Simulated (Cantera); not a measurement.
Input: 1 mol CCl4, at 0.170 bar.

Equilibrium computed with Cantera from the NASA thermochemical tables; the gas is ideal and each condensed phase is pure. Candidate condensed phases: C; 14 gas species. The numbers say what is thermodynamically allowed, not how fast it happens.

Question: At 1877 °C, list the 4 most abundant gas species with their mole fractions, and the condensed phases.

Answer: Cl 0.911, Cl2 0.0890, C2Cl2 0.000142, CCl2 1.46e-5. Condensed: C(graphite).
